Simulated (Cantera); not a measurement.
Input (Python, Cantera):

```python
import numpy as np
import cantera as ct

gas = ct.Solution("gri30.yaml")
gas.TPX = 400, 430000, {'C2H4': 1, 'O2': 3.37, 'N2': 12.7}
flame = ct.FreeFlame(gas, width=0.014)
flame.set_refine_criteria(ratio=3, slope=0.08, curve=0.16)
flame.transport_model = "mixture-averaged"
flame.solve(loglevel=0, auto=True)
flame.transport_model = "multicomponent"
flame.soret_enabled = True
flame.solve(loglevel=0, refine_grid=True)
z, T = flame.grid, flame.T
thick = (T[-1] - T[0]) / np.gradient(T, z).max()
show = ['C2H4', 'O2', 'OH', 'CH2CO', 'CH2', 'CO']
print(f"laminar burning velocity  {flame.velocity[0] * 100:.3f} cm/s")
print(f"burnt temperature         {T[-1]:.1f} K")
print(f"thermal thickness         {thick * 1e3:.4f} mm")
print(f"grid points               {len(z)}")
z0 = z[flame.heat_release_rate.argmax()]
print(f"{'z/mm':>9s}{'T/K':>9s}{'u/(m/s)':>9s}" + "".join(f"{s:>11s}" for s in show))
rows = []
for k in (-3, -2, -1.5, -1, -0.5, -0.25, 0, 0.25, 0.5, 1, 2, 4, 8):
    zz = z0 + k * thick
    rows.append([k * thick, np.interp(zz, z, T), np.interp(zz, z, flame.velocity),
                 *(np.interp(zz, z, flame.X[gas.species_index(s)]) for s in show)])
    print(f"{rows[-1][0] * 1e3:9.3f}{rows[-1][1]:9.1f}{rows[-1][2]:9.3f}" + "".join(f"{x:11.3e}" for x in rows[-1][3:]))
```

Result:

```
laminar burning velocity  84.186 cm/s
burnt temperature         2379.8 K
thermal thickness         0.0758 mm
grid points               145
     z/mm      T/K  u/(m/s)       C2H4         O2         OH      CH2CO        CH2         CO
   -0.227    400.1    0.842  5.857e-02  1.974e-01  2.243e-12  1.122e-08 -2.162e-18  3.591e-06
   -0.152    401.3    0.845  5.855e-02  1.972e-01  2.484e-10  2.283e-07  2.496e-17  4.222e-05
   -0.114    404.5    0.852  5.850e-02  1.970e-01  1.811e-09  1.033e-06  3.409e-16  1.521e-04
   -0.076    430.0    0.908  5.814e-02  1.953e-01  5.809e-08  1.278e-05  7.436e-14  1.082e-03
   -0.038    727.7    1.554  4.947e-02  1.724e-01  2.493e-05  4.360e-04  2.147e-08  1.401e-02
   -0.019   1171.2    2.535  2.968e-02  1.329e-01  4.028e-04  1.815e-03  4.511e-06  3.704e-02
    0.000   1606.1    3.521  7.902e-03  8.885e-02  1.858e-03  2.406e-03  3.308e-05  6.079e-02
    0.019   1834.5    4.031  6.498e-04  6.161e-02  4.541e-03  7.000e-04  2.628e-05  6.429e-02
    0.038   1927.9    4.218  2.141e-05  4.927e-02  6.609e-03  7.929e-05  3.306e-06  5.454e-02
    0.076   2031.1    4.405  2.298e-08  3.988e-02  7.968e-03  6.557e-07  2.280e-08  3.856e-02
    0.152   2145.8    4.615  1.894e-13  3.358e-02  8.014e-03  1.440e-10  5.410e-12  2.622e-02
    0.303   2246.7    4.801 -4.122e-17  2.930e-02  6.970e-03  1.465e-15  3.174e-15  1.848e-02
    0.606   2320.1    4.934  3.404e-17  2.611e-02  5.637e-03  4.882e-17  7.778e-17  1.242e-02
```

Cantera simulation using GRI-Mech 3.0 (53 species, 325 reactions); the numbers are that mechanism's predictions, not measurements. GRI-Mech 3.0 was tuned for natural gas; its chemistry of ethylene as a main component is partial and can be far from experiment. Burning velocities carry a grid error of a few per cent, more on coarse grids.
